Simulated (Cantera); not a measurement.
An isothermal, constant-pressure homogeneous reactor starts with C2H6 : O2 : N2 = 0.028 : 0.0051 : 1 (molar parts), equivalence ratio 19, at 925 K and 19.7 atm. Integrator tolerance rtol = 1e-08.

Detailed kinetics in Cantera: GRI-Mech 3.0 (53 species, 325 reactions). GRI-Mech 3.0 stops at C3 and has no aromatics, soot or wall deposition, so with more carbon than oxygen in the feed, carbon stays in small species such as C2H2 where larger ones or solid carbon would form. The pressure lies above the range GRI-Mech 3.0 was tuned for (to about 10 atm). Below about 1000 K GRI-Mech 3.0 lacks low-temperature oxidation paths.

Problem. What does this change do: temperature 925 to 1475 K?

Solution. 
| quantity | before | after |
|---|---|---|
| x(C2H6) at 30.0 s | 0.0139 (gas-phase equilibrium 0.000238) | 1.87e-5 (gas-phase equilibrium 7.34e-6) |
| x(O2) at 30.0 s | <1e-12 (gas-phase equilibrium <1e-12) | <1e-12 (gas-phase equilibrium <1e-12) |
| x(OH) at 30.0 s | <1e-12 (gas-phase equilibrium <1e-12) | 1.50e-10 (gas-phase equilibrium <1e-12) |
| x(NO) at 30.0 s | <1e-12 (gas-phase equilibrium <1e-12) | <1e-12 (gas-phase equilibrium <1e-12) |
| x(CH3) at 30.0 s | 5.06e-10 (gas-phase equilibrium 1.59e-9) | 4.60e-6 (gas-phase equilibrium 2.88e-6) |
| x(O) at 30.0 s | <1e-12 (gas-phase equilibrium <1e-12) | <1e-12 (gas-phase equilibrium <1e-12) |
| x(C2H2) at 30.0 s | 3.51e-5 (gas-phase equilibrium 7.35e-5) | 0.0117 (gas-phase equilibrium 0.00291) |

Problem. What does this change do: C2H6 0.028 to 0.019 parts?

Solution. 
| quantity | before | after |
|---|---|---|
| x(C2H6) at 30.0 s | 0.0139 (gas-phase equilibrium 0.000238) | 0.00775 (gas-phase equilibrium 3.31e-5) |
| x(O2) at 30.0 s | <1e-12 (gas-phase equilibrium <1e-12) | <1e-12 (gas-phase equilibrium <1e-12) |
| x(OH) at 30.0 s | <1e-12 (gas-phase equilibrium <1e-12) | <1e-12 (gas-phase equilibrium <1e-12) |
| x(NO) at 30.0 s | <1e-12 (gas-phase equilibrium <1e-12) | <1e-12 (gas-phase equilibrium <1e-12) |
| x(CH3) at 30.0 s | 5.06e-10 (gas-phase equilibrium 1.59e-9) | 6.22e-10 (gas-phase equilibrium 5.92e-10) |
| x(O) at 30.0 s | <1e-12 (gas-phase equilibrium <1e-12) | <1e-12 (gas-phase equilibrium <1e-12) |
| x(C2H2) at 30.0 s | 3.51e-5 (gas-phase equilibrium 7.35e-5) | 4.36e-5 (gas-phase equilibrium 7.34e-7) |
